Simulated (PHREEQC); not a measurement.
A solution holds 2.1 mol MgCl2 and 5e-05 mol H4SiO4 per kg of water, at 20 °C. Closed to the air; pH follows from the charge balance.

All values are PHREEQC results (Pitzer model, pitzer.dat), not measurements.

```csv
quantity,before,after
pH,5.21,9.82
SI of Bischofite (MgCl2:6H2O),-3.34,-3.37
SI of MgCl2_4H2O (MgCl2:4H2O),-5.61,-5.63
```

Name the change that produced these shifts.
(A) MgCl2 from 2.1 to 4.2 mol/kgw
(B) 0.02 mol/kgw Ca(OH)2 added
(C) H4SiO4 from 5e-05 to 0.0005 mol/kgw
(D) H4SiO4 left out
(E) temperature from 20 to 45 °C

B, 0.02 mol/kgw Ca(OH)2 added

This is a speciation only: nothing precipitates in the calculation. Some of these states are supersaturated (in Brucite, for instance). In brines, pH and single-ion activities rest on the MacInnes convention.
